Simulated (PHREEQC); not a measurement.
PHREEQC input (ion-association model, phreeqc.dat):

```
SOLUTION 1
  temp 25
  units mmol/kgw
  pH 7 charge
  C(4) 4.5
  Na 4.5
END
```

Output (species under 1e-10 mol/kgw left out):

```
Initial solution 1.

-----------------------------Solution composition------------------------------

	Elements           Molality       Moles

	C(4)              4.500e-03   4.500e-03
	Na                4.500e-03   4.500e-03

----------------------------Description of solution----------------------------

                                       pH  =   8.257      Charge balance
                                       pe  =   4.000
    Specific Conductance (µS/cm,  25°C)  = 404
                        Density (g/cm³)  =   0.99732
                               Volume (L)  =   1.00307
                        Activity of water  =   1.000
                 Ionic strength (mol/kgw)  =   4.533e-03
                       Mass of water (kg)  =   1.000e+00
                 Total alkalinity (eq/kg)  =   4.500e-03
                       Total CO2 (mol/kg)  =   4.500e-03
                       Temperature (°C)  =  25.00
                  Electrical balance (eq)  =   7.239e-15
 Percent error, 100*(Cat-|An|)/(Cat+|An|)  =   0.00
                               Iterations  =   8
                                  Total H  = 1.110168e+02
                                  Total O  = 5.551967e+01

----------------------------Distribution of species----------------------------

                                               Log       Log       Log    mole V
   Species          Molality    Activity  Molality  Activity     Gamma  cm³/mol

   OH-             1.968e-06   1.829e-06    -5.706    -5.738    -0.032     -4.07
   H+              5.911e-09   5.534e-09    -8.228    -8.257    -0.029      0.00
   H2O             5.551e+01   9.998e-01     1.744    -0.000     0.000     18.07
C(4)          4.500e-03
   HCO3-           4.391e-03   4.091e-03    -2.357    -2.388    -0.031     24.73
   CO2             5.086e-05   5.091e-05    -4.294    -4.293     0.000     34.43
   CO3-2           4.599e-05   3.467e-05    -4.337    -4.460    -0.123     -5.14
   NaHCO3          9.600e-06   9.610e-06    -5.018    -5.017     0.000      1.80
   NaCO3-          2.900e-06   2.697e-06    -5.538    -5.569    -0.031     -0.98
Na            4.500e-03
   Na+             4.488e-03   4.177e-03    -2.348    -2.379    -0.031     -1.43
   NaHCO3          9.600e-06   9.610e-06    -5.018    -5.017     0.000      1.80
   NaCO3-          2.900e-06   2.697e-06    -5.538    -5.569    -0.031     -0.98

------------------------------Saturation indices-------------------------------

  Phase               SI** log IAP   log K(298 K,   1 atm)

  CO2(g)           -2.83     -4.29   -1.47  CO2
  H2(g)           -24.56    -27.66   -3.10  H2
  H2O(g)           -1.50     -0.00    1.50  H2O
  O2(g)           -34.16    -37.05   -2.89  O2

**For a gas, SI = log10(fugacity). Fugacity = pressure * phi / 1 atm.
  For ideal gases, phi = 1.
```

Precipitation was switched off in this run. Complexes and solids missing from the database can't appear. Rows of some solids may be left out of the saturation table. The pe isn't typed and stays at its default of 4, so the indices of metals, sulfur and redox gases mean little.
